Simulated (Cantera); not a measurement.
A Cantera script and what it prints.

```python
import numpy as np
import cantera as ct

gas_names = """
    C CCL CCL2 CCL3 CCL4 CH CHCL CHCL3 CH2 CH2CL2 CH3 CH3CL CH4 C2 C2CL2 C2CL4 C2CL6 C2H C2HCL
    C2H2,acetylene C2H2,vinylidene C2H3,vinyl C2H4 C2H5 C2H6 C3 C3H3,propargyl C3H4,allene C3H4,propyne
    C3H4,cyclo- C3H5,allyl C3H6,propylene C3H6,cyclo- C3H7,n-propyl C3H7,i-propyl C3H8 C4 C4H2
    C4H4,1,3-cyclo- C4H6,butadiene C4H6,2-butyne C4H6,cyclo- C4H8,1-butene C4H8,cis2-buten
    C4H8,tr2-butene C4H8,isobutene C4H8,cyclo- C4H9,n-butyl C4H9,i-butyl C4H9,s-butyl C4H9,t-butyl
    C4H10,isobutane C4H10,n-butane C5 C5H6,1,3cyclo- C5H8,cyclo- C5H10,1-pentene C5H10,cyclo-
    C5H11,pentyl C5H11,t-pentyl C5H12,n-pentane C5H12,i-pentane CH3C(CH3)2CH3 C6H2 C6H5,phenyl C6H6
    C6H10,cyclo- C6H12,1-hexene C6H12,cyclo- C6H13,n-hexyl C7H7,benzyl C7H8 C7H14,1-heptene
    C7H15,n-heptyl C7H16,n-heptane C8H8,styrene C8H10,ethylbenz C8H16,1-octene C8H17,n-octyl
    C8H18,isooctane C8H18,n-octane C9H19,n-nonyl C10H8,naphthale C10H21,n-decyl C12H9,o-bipheny
    C12H10,bipheny CL CL2 H HCL H2 Si SiC SiC2 SiC4H12 SiCL SiCL2 SiCL3 SiCL4 SiH SiHCL3 SiH2 SiH2CL2
    SiH3 SiH3CL SiH4 Si2 Si2C Si3
""".split()
cond_names = """
    C(gr) C6H6(L) C7H8(L) C8H18(L),n-octa Si(cr) Si(L) SiC(b)
""".split()


def load(file, names, dense=False):
    # The tables refer to 1 bar. Condensed volumes are neglected.
    table = {s.name: s for s in ct.Species.list_from_file(file)}
    out = []
    for n in names:
        d = dict(table[n].input_data)
        d["thermo"] = dict(d["thermo"], **{"reference-pressure": 1e5})
        if dense:
            d["equation-of-state"] = {"model": "constant-volume", "density": "1e6 g/cm^3"}
        out.append(ct.Species.from_dict(d))
    return out


gas = ct.Solution(thermo="ideal-gas", species=load("nasa_gas.yaml", gas_names))
cond = {s.name: ct.Solution(thermo="fixed-stoichiometry", species=[s], name=s.name)
        for s in load("nasa_condensed.yaml", cond_names, dense=True)}
atoms = {
    'CH3SiCl3': {'C': 1, 'H': 3, 'Si': 1, 'CL': 3},
    'C2H4': {'C': 2, 'H': 4},
    'H2': {'H': 2},
}
top_T = {'C(gr)': 4500, 'SiC(b)': 3050}  # K; cautious upper limits of use, not melting points


def equilibrate(T, P, feed):
    n = {}
    for name, mol in feed.items():
        for a, k in atoms[name].items():
            n[a] = n.get(a, 0.0) + k * mol
    gas.TPX = T, P, n
    mass = sum(n.values()) * gas.mean_molecular_weight
    gas.equilibrate("TP")
    valid = [c for c in cond.values() if c.min_temp <= T <= top_T.get(c.name, c.max_temp)]
    mix = ct.Mixture([(gas, mass / gas.mean_molecular_weight)] + [(c, 0.0) for c in valid])
    mix.T, mix.P = T, P
    mix.equilibrate("TP", solver="vcs", rtol=1e-11, max_steps=5000)
    return mix


results = []
feed = {'CH3SiCl3': 1, 'C2H4': 1, 'H2': 170}  # mol
T = 923.15  # K
P = 10000  # Pa
mix = equilibrate(T, P, feed)
results.append((T, P, feed, dict(zip(mix.species_names, mix.species_moles))))
print(gas.report(threshold=1e-05))
for i in range(1, mix.n_phases):
    print(f"{mix.phase(i).name:16s} {mix.phase_moles(i):12.5e} mol")
```

Result:

```
       temperature   923.15 K
          pressure   10000 Pa
           density   0.0036311 kg/m^3
  mean mol. weight   2.7871 kg/kmol
   phase of matter   gas

                          1 kg             1 kmol
                     ---------------   ---------------
          enthalpy        5.7432e+06        1.6007e+07  J
   internal energy        2.9893e+06        8.3314e+06  J
           entropy             66789        1.8615e+05  J/K
    Gibbs function       -5.5913e+07       -1.5583e+08  J
 heat capacity c_p             10962             30551  J/K
 heat capacity c_v            7978.4             22237  J/K

                      mass frac. Y      mole frac. X     chem. pot. / RT
                     ---------------   ---------------   ---------------
               CH4           0.06805          0.011822           -41.314
               HCL            0.2142          0.016375           -42.521
                H2           0.70276           0.97155           -19.642
             SiCL4          0.012758         0.0002093           -142.27
            SiHCL3         0.0021541        4.4326e-05           -119.39
     [ +104 minor]        7.9472e-05        1.9353e-06

C(gr)             0.00000e+00 mol
Si(cr)            0.00000e+00 mol
SiC(b)            9.55814e-01 mol
```

Cantera equilibrium calculation (NASA polynomials, part measured and part estimated; ideal gas, pure solids and liquids). The feed counts by its element totals alone.
